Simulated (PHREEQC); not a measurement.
PHREEQC input (ion-association model, phreeqc.dat):

```
SOLUTION 1
  temp 7.2
  units mmol/kgw
  pH 7 charge
  Cl 0.38
  K 0.38
  S(6) 0.28
  Mn(2) 0.28
END
```

Output:

```
Initial solution 1.

-----------------------------Solution composition------------------------------

	Elements           Molality       Moles

	Cl                3.800e-04   3.800e-04
	K                 3.800e-04   3.800e-04
	Mn(2)             2.800e-04   2.800e-04
	S(6)              2.800e-04   2.800e-04

----------------------------Description of solution----------------------------

                                       pH  =   7.227      Charge balance
                                       pe  =   4.000
    Specific Conductance (µS/cm,   7°C)  = 77
                        Density (g/cm³)  =   0.99996
                               Volume (L)  =   1.00012
                        Activity of water  =   1.000
                 Ionic strength (mol/kgw)  =   1.472e-03
                       Mass of water (kg)  =   1.000e+00
                 Total alkalinity (eq/kg)  =   4.130e-20
                       Temperature (°C)  =   7.20
                  Electrical balance (eq)  =  -2.711e-18
 Percent error, 100*(Cat-|An|)/(Cat+|An|)  =  -0.00
                               Iterations  =   4
                                  Total H  = 1.110124e+02
                                  Total O  = 5.550734e+01

----------------------------Distribution of species----------------------------

                                               Log       Log       Log    mole V
   Species          Molality    Activity  Molality  Activity     Gamma  cm³/mol

   H+              6.164e-08   5.926e-08    -7.210    -7.227    -0.017      0.00
   OH-             4.021e-08   3.856e-08    -7.396    -7.414    -0.018     -5.27
   H2O             5.551e+01   1.000e+00     1.744    -0.000     0.000     18.02
Cl            3.800e-04
   Cl-             3.796e-04   3.641e-04    -3.421    -3.439    -0.018     17.16
   MnCl+           3.585e-07   3.440e-07    -6.446    -6.463    -0.018     -9.47
   MnCl2           5.465e-11   5.467e-11   -10.262   -10.262     0.000    115.09
   MnCl3-          5.713e-15   5.482e-15   -14.243   -14.261    -0.018     43.94
H(0)          6.002e-26
   H2              3.001e-26   3.002e-26   -25.523   -25.523     0.000     28.63
K             3.800e-04
   K+              3.796e-04   3.640e-04    -3.421    -3.439    -0.018      8.24
   KSO4-           4.431e-07   4.253e-07    -6.353    -6.371    -0.018     33.37
Mn(2)         2.800e-04
   Mn+2            2.730e-04   2.319e-04    -3.564    -3.635    -0.071    -21.49
   MnSO4           6.648e-06   6.650e-06    -5.177    -5.177     0.000     33.07
   MnCl+           3.585e-07   3.440e-07    -6.446    -6.463    -0.018     -9.47
   MnOH+           2.240e-08   2.150e-08    -7.650    -7.668    -0.018     (0)
   MnCl2           5.465e-11   5.467e-11   -10.262   -10.262     0.000    115.09
   MnCl3-          5.713e-15   5.482e-15   -14.243   -14.261    -0.018     43.94
   Mn(OH)3-        1.840e-17   1.766e-17   -16.735   -16.753    -0.018     (0)
O(0)          0.000e+00
   O2              0.000e+00   0.000e+00   -47.444   -47.444     0.000     28.59
S(6)          2.800e-04
   SO4-2           2.729e-04   2.314e-04    -3.564    -3.636    -0.072     10.99
   MnSO4           6.648e-06   6.650e-06    -5.177    -5.177     0.000     33.07
   KSO4-           4.431e-07   4.253e-07    -6.353    -6.371    -0.018     33.37
   HSO4-           9.719e-10   9.322e-10    -9.012    -9.030    -0.018     38.53

------------------------------Saturation indices-------------------------------

  Phase               SI** log IAP   log K(280 K,   1 atm)

  H2(g)           -22.48    -25.52   -3.04  H2
  H2O(g)           -1.99     -0.00    1.99  H2O
  Hausmannite     -10.80     54.91   65.71  Mn3O4
  Manganite        -3.29     22.05   25.34  MnOOH
  O2(g)           -44.71    -47.44   -2.74  O2
  Pyrochroite      -4.38     10.82   15.20  Mn(OH)2
  Pyrolusite      -11.14     33.27   44.41  MnO2:H2O
  Sylvite          -7.68     -6.88    0.81  KCl

**For a gas, SI = log10(fugacity). Fugacity = pressure * phi / 1 atm.
  For ideal gases, phi = 1.
```

This is a speciation only: nothing precipitates in the calculation. Constants without temperature data keep their 25 °C values here. Rows of some solids may be left out of the saturation table. The pe isn't typed and stays at its default of 4, so the indices of metals, sulfur and redox gases mean little. Solids whose constants lack an enthalpy keep their 25 °C log K in the table.
